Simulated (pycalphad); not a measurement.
CALPHAD calculation (pycalphad, COST 507 light-alloy database (1999)), 1 atm. These are 1990s assessments: newer ones move some temperatures and phases. Not assessed as a whole: an extrapolation from subsystems, which can miss ternary compounds. Phase fractions are per mole of atoms.

Problem. Give the equilibrium state of Mg-4.136Si-0.7801Al-10.17Mn (wt.%) at 337 °C.

Solution. HCP_A3, fraction 0.867, with <0.01 Si, 0.01 Al, 0.03 Mn wt.%; MG2SI, fraction 0.060, with 36.6 Si, no Al, no Mn wt.%; MN5SI3, fraction 0.049, with 23.5 Si, no Al, 76.5 Mn wt.%; CUB_A13, fraction 0.025, with 0.19 Si, 17.3 Al, 82.6 Mn wt.%.

Problem. Give the equilibrium state of Mg-4.136Si-0.7801Al-10.17Mn (wt.%) at 697 °C.

Solution. 
```
T = 970.00 K, P = 101325 Pa, N = 1 mol of atoms
G = -47528 J/mol, H = 25258 J/mol, S = 75.04 J/(mol K)  (SER reference)
chemical potentials (J/mol): Mg -45035, Si -88668, Al -80634, Mn -56678
phase             fraction      x(Mg)      x(Si)      x(Al)      x(Mn)
LIQUID              0.9280     0.9766     0.0121     0.0081     0.0033
MN5SI3              0.0720       none     0.3750       none     0.6250
```

Database names, with the compositions (at.%) that they take in these runs: MN5SI3: Mn 62 Si 37; MG2SI: Mg 67 Si 33. HCP_A3 is hcp; CUB_A13 is β-Mn. An entry "none" or "no" means that the model of the phase leaves that element out.
